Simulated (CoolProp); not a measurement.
500 sccm (0 °C, 1 atm) of nitrogen bubbles through liquid diethyl ether at 284 K and leaves saturated at a total pressure of 0.15 MPa (ideal gas phase). Each further row changes one setting.

Computed with CoolProp (reference Helmholtz-energy equation of state, Thol 2014).

```tsv
case	vapour pressure (kPa)	mole fraction of vapour	delivery (mg/min)	delivery (sccm)	change of delivery for a bath 1 K warmer (%)
as stated	40.3	0.269	607	184	6.1
bath temperature 289 K	49.7	0.332	820	248	6.4
total pressure 0.3 MPa	40.3	0.134	257	77.6	5.1
```
